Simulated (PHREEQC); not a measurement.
Part of a PHREEQC output (Pitzer model, pitzer.dat) (species under 1e-09 mol/kgw left out):

```
Initial solution 1.

-----------------------------Solution composition------------------------------

	Elements           Molality       Moles

	Br                1.700e+00   1.700e+00
	C(4)              3.125e-04   3.125e-04  Equilibrium with CO2(g)
	Cl                9.200e-01   9.200e-01
	Na                1.700e+00   1.700e+00
	Sr                4.600e-01   4.600e-01

----------------------------Description of solution----------------------------

                                       pH  =   4.520      Charge balance
                                       pe  =   4.000
    Specific Conductance (µS/cm,  20°C)  = 125541
                        Density (g/cm³)  =   1.18053
                               Volume (L)  =   1.05703
                        Activity of water  =   0.911
                 Ionic strength (mol/kgw)  =   3.080e+00
                       Mass of water (kg)  =   1.000e+00
                 Total alkalinity (eq/kg)  =   8.291e-16
                       Total CO2 (mol/kg)  =   3.125e-04
                       Temperature (°C)  =  20.00
                  Electrical balance (eq)  =  -3.326e-11
 Percent error, 100*(Cat-|An|)/(Cat+|An|)  =  -0.00
                               Iterations  =  22
                         Gamma iterations  =   5
                      Osmotic coefficient  =   1.08762
                         Density of water  =   0.99820
                                  Total H  = 1.110125e+02
                                  Total O  = 5.550686e+01

----------------------------Distribution of species----------------------------

                                                    MacInnes  MacInnes
                                MacInnes       Log       Log       Log    mole V
   Species          Molality    Activity  Molality  Activity     Gamma  cm³/mol

   H+              1.650e-05   3.021e-05    -4.783    -4.520     0.263      0.00
   H2O             5.551e+01   9.106e-01     1.744    -0.041     0.000     18.05
Br            1.700e+00
   Br-             1.700e+00   1.090e+00     0.230     0.037    -0.193     25.59
C(4)          3.125e-04
   CO2             2.961e-04   3.916e-04    -3.529    -3.407     0.122     34.19
   HCO3-           1.649e-05   5.018e-06    -4.783    -5.299    -0.517     31.37
Cl            9.200e-01
   Cl-             9.200e-01   5.193e-01    -0.036    -0.285    -0.248     19.39
Na            1.700e+00
   Na+             1.700e+00   1.615e+00     0.230     0.208    -0.022      0.34
Sr            4.600e-01
   Sr+2            4.600e-01   2.253e-01    -0.337    -0.647    -0.310    -14.59

------------------------------Saturation indices-------------------------------

  Phase               SI** log IAP   log K(293 K,   1 atm)

  CO2(g)           -2.00     -3.41   -1.41  CO2	 Pressure   0.0 atm, phi 1.000
  H2O(g)           -1.67     -0.04    1.63  H2O
  Halite           -1.65     -0.08    1.57  NaCl
  Nahcolite        -4.74    -15.48  -10.74  NaHCO3
  Natron          -10.33    -11.16   -0.82  Na2CO3:10H2O
  Trona           -14.92    -26.31  -11.38  Na3H(CO3)2:2H2O

**For a gas, SI = log10(fugacity). Fugacity = pressure * phi / 1 atm.
  For ideal gases, phi = 1.
```

Task: What share of the C does its main species hold, and what mean charge does dissolved C carry?

Result: CO2 holds 95 % of the C; over all its species the charge per C is -0.05.

No solid was allowed to form. In brines, pH and single-ion activities rest on the MacInnes convention. Rows of some solids may be left out of the saturation table. The pe isn't typed and stays at its default of 4, so the indices of metals, sulfur and redox gases mean little.
